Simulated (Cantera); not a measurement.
What does this Cantera script print?

```python
import numpy as np
import cantera as ct

gas_names = """
    O2 N2
""".split()
cond_names = """
    Cr(cr) CrN(s) Cr2N(s) Cr2O3(s)
""".split()


def load(file, names, dense=False):
    # The tables refer to 1 bar. Condensed volumes are neglected.
    table = {s.name: s for s in ct.Species.list_from_file(file)}
    out = []
    for n in names:
        d = dict(table[n].input_data)
        d["thermo"] = dict(d["thermo"], **{"reference-pressure": 1e5})
        if dense:
            d["equation-of-state"] = {"model": "constant-volume", "density": "1e6 g/cm^3"}
        out.append(ct.Species.from_dict(d))
    return out


species = {s.name: s for s in load("nasa_gas.yaml", gas_names) + load("nasa_condensed.yaml", cond_names)}
T = 925
g = {n: (s.thermo.h(T) - T * s.thermo.s(T)) / (ct.gas_constant * T * np.log(10)) for n, s in species.items()}
valid = cond_names  # the entries whose range holds T


def stable(la, lb):
    # potentials (over RT ln 10) of the two non-metals from log10 p(O2) and log10 p(N2) in bar
    mu = {}
    mu["O"] = (g["O2"] + la) / 2
    mu["N"] = (g["N2"] + lb) / 2
    cost = {}
    for n in valid:
        c = species[n].composition
        cost[n] = (g[n] - sum(c.get(e, 0) * m for e, m in mu.items())) / c["Cr"]
    return min(cost, key=cost.get)


results = []
for lb in [0, -2.6, -5.2, -7.9, -10.5, -13.1, -15.8, -18.4, -21]:
    row = [stable(la, lb) for la in [-43, -39.9, -36.7, -33.6, -30.4, -27.3, -24.1, -21, -17.9, -14.7, -11.6, -8.4, -5.3, -2.1, 1]]
    results.append(row)
    print(f"{lb:6.1f}  " + " ".join(f"{valid.index(n):x}" for n in row))
print("key: " + ", ".join(f"{i:x} {n}" for i, n in enumerate(valid)))
```

It prints:

```
   0.0  1 1 1 1 1 3 3 3 3 3 3 3 3 3 3
  -2.6  1 1 1 1 3 3 3 3 3 3 3 3 3 3 3
  -5.2  2 2 2 2 3 3 3 3 3 3 3 3 3 3 3
  -7.9  0 0 0 0 3 3 3 3 3 3 3 3 3 3 3
 -10.5  0 0 0 0 3 3 3 3 3 3 3 3 3 3 3
 -13.1  0 0 0 0 3 3 3 3 3 3 3 3 3 3 3
 -15.8  0 0 0 0 3 3 3 3 3 3 3 3 3 3 3
 -18.4  0 0 0 0 3 3 3 3 3 3 3 3 3 3 3
 -21.0  0 0 0 0 3 3 3 3 3 3 3 3 3 3 3
key: 0 Cr(cr), 1 CrN(s), 2 Cr2N(s), 3 Cr2O3(s)
```

Cantera with NASA thermochemical tables; ideal gases at 1 bar, condensed phases pure.
